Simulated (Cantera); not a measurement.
Charge: 1 mol acetone, 2.1 mol H2, at 1575 °C and 4.73 Torr.

Method: chemical equilibrium by Gibbs-energy minimisation in Cantera with the NASA 1993 tables (ideal gas, pure condensed phases). The feed counts by its element totals alone. Kinetics and transport are ignored.

```json
[
 {"species": "H2", "before": "0.830", "after": "0.605"},
 {"species": "H", "before": "0.00609", "after": "0.244"},
 {"species": "CO", "before": "0.163", "after": "0.144"},
 {"species": "C3", "before": "<1e-9", "after": "7.67e-5"},
 {"species": "C", "before": "<1e-9", "after": "2.58e-5"},
 {"species": "C2H", "before": "1.67e-8", "after": "0.000188"},
 {"species": "C4H2", "before": "2.18e-8", "after": "2.88e-5"},
 {"species": "C2H2 (acetylene)", "before": "0.000214", "after": "0.00649"},
 {"species": "C(graphite), mol", "before": "2.00", "after": "1.90"}
]
```
Gas species are given as mole fractions.

**Question.** Name the change that produced these shifts.
(A) temperature from 1575 °C to 400 °C
(B) acetone replaced by CH3OH
(C) temperature from 1575 °C to 2225 °C
(D) pressure from 4.73 Torr to 615 Torr

**Answer.** C, temperature from 1575 °C to 2225 °C
